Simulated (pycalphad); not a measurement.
Computed with pycalphad from the COST 507 light-alloy database (1999), at 1 atm. The database dates from 1999; later assessments differ in places, in temperatures and in the compounds included. Amounts are mole fractions of atoms.

Question: Give the equilibrium state of B-3.16N (at.%) at 2727 °C.

Answer: 
```
T = 3000.00 K, P = 101325 Pa, N = 1 mol of atoms
G = -129829 J/mol, H = 120649 J/mol, S = 83.49 J/(mol K)  (SER reference)
chemical potentials (J/mol): B -122519, N -353844
phase             fraction       x(B)       x(N)
LIQUID              0.9685     0.9999   0.000121
GAS                 0.0315     0.0015     0.9985
```

Question: Give the equilibrium state of B-3.16N (at.%) at 1927 °C.

Answer: β-boron, fraction 0.937, with no N at.%; BN_HP4, fraction 0.063, with 50.0 N at.%.

Database names, with the compositions (at.%) that they take in these runs: BN_HP4: B 50 N 50. An entry "none" or "no" means that the model of the phase leaves that element out.
